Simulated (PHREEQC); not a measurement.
1.6 g of hydrous ferric oxide (600 m²/g; 0.2 weak and 0.005 strong sites per Fe, Dzombak-Morel constants, diffuse double layer) in 1 kg of water with 0.1 mol/kgw of an inert sodium salt and 0.00025 mol BaCl2, at 25 °C; the pH is set by adding NaOH or the inert anion's acid. Oxygen alone is held at its pressure in air (log pO2 = -0.68). The system is closed to CO2. No solid was allowed to form.

Base run: PHREEQC, ion-association model, wateq4f.dat. Each further column changes one thing. The table gives surface charge σ (C/m²).

| pH | base | background salt from 0.1 to 0.01 mol/kgw | oxide from 1.6 to 8 g/kgw | 0.0029 mol/kgw MgCl2 added |
|---|---|---|---|---|
| 3 | 0.363 | 0.330 | 0.364 | 0.364 |
| 4 | 0.321 | 0.224 | 0.323 | 0.324 |
| 5 | 0.215 | 0.118 | 0.218 | 0.220 |
| 5.5 | 0.159 | 0.080 | 0.161 | 0.163 |
| 6.5 | 0.074 | 0.032 | 0.075 | 0.077 |
| 7.5 | 0.025 | 0.009 | 0.024 | 0.034 |
| 8.5 | -0.011 | -0.004 | -0.012 | 0.025 |
| 9 | -0.029 | -0.011 | -0.032 | 0.022 |
| 10 | -0.081 | -0.035 | -0.091 | 0.020 |
| 11 | -0.167 | -0.088 | -0.186 | 0.018 |

The oxide is taken as insoluble; below pH 4 it would dissolve. In at least one series the solution becomes supersaturated in solids that the run did not let form, among them Brucite.
